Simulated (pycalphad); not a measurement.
Effect of Si content in Mn-Si

CALPHAD calculation (pycalphad, COST 507 light-alloy database (1999)), 1 atm. These are 1990s assessments: newer ones move some temperatures and phases. Phase fractions are per mole of atoms. Kinetics are ignored, which matters at the lower temperatures.

```
alloy              liquidus (°C)   first solid  solidus (°C)                  phases at 277 °C
-----------------  -------------  ------------  ------------  --------------------------------
Mn-16.98Si (at.%)           1071          β-Mn          1040           MN9SI2 0.79, MN6SI 0.21
Mn-33.95Si (at.%)           1269        MN5SI3          1075           MN5SI3 0.72, MN3SI 0.28
Mn-50.92Si (at.%)     (withheld)    (withheld)    (withheld)                        (withheld)
Mn-67.9Si (at.%)            1152  diamond (Si)          1144  MN11SI19 0.88, diamond (Si) 0.12
```

Problem. What belongs in the gaps?

Solution. 
- Mn-50.92Si (at.%), liquidus (°C): 1270
- Mn-50.92Si (at.%), first solid: MNSI
- Mn-50.92Si (at.%), solidus (°C): 1150
- Mn-50.92Si (at.%), phases at 277 °C: MNSI 0.93, MN11SI19 0.07

Database names, with the compositions (at.%) that they take in these runs: MN9SI2: Mn 82 Si 18; MN6SI: Mn 85 Si 15; MN5SI3: Mn 62 Si 38; MN3SI: Mn 75 Si 25; MNSI: Mn 50 Si 50; MN11SI19: Si 63 Mn 37.
